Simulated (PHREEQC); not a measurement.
Make-up at 25 °C: 0.032 mol CdSO4 and 0.00014 mol Al2(SO4)3 per kg of water. Closed to the air; pH follows from the charge balance.

Equilibrium calculation in PHREEQC: ion-association model, phreeqc.dat.

### Question
Give the saturation index SI = log(IAP/K) of Cd(OH)2 (Cd(OH)2), Al(OH)3(a) (Al(OH)3), Gibbsite (Al(OH)3), before anything precipitates. Which could form?

### Answer
Cd(OH)2 -5.98; Al(OH)3(a) -1.19; Gibbsite +1.50. Supersaturated: Gibbsite. (pH 4.91.)
